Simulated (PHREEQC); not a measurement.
**Metal-bearing waste water (model solution)**

Solution (25 °C): 9.4 mmol/kgw NiSO4, 0.11 mmol/kgw CaCl2, 0.071 mmol/kgw HCl and 1.6 mmol/kgw SrBr2. Closed to the air; pH follows from the charge balance.

The numbers come from PHREEQC with the ion-association model, wateq4f.dat.

Q: Give the saturation index SI = log(IAP/K) of Ni(OH)2 (Ni(OH)2), Celestite (SrSO4), Morenosite (NiSO4:7H2O), Gypsum (CaSO4:2H2O), before anything precipitates. Which could form?

A: Ni(OH)2 -4.57; Celestite +0.97; Morenosite -2.55; Gypsum -2.25. Supersaturated: Celestite. (pH 4.34.)

A positive SI says that a solid can form, not how fast.
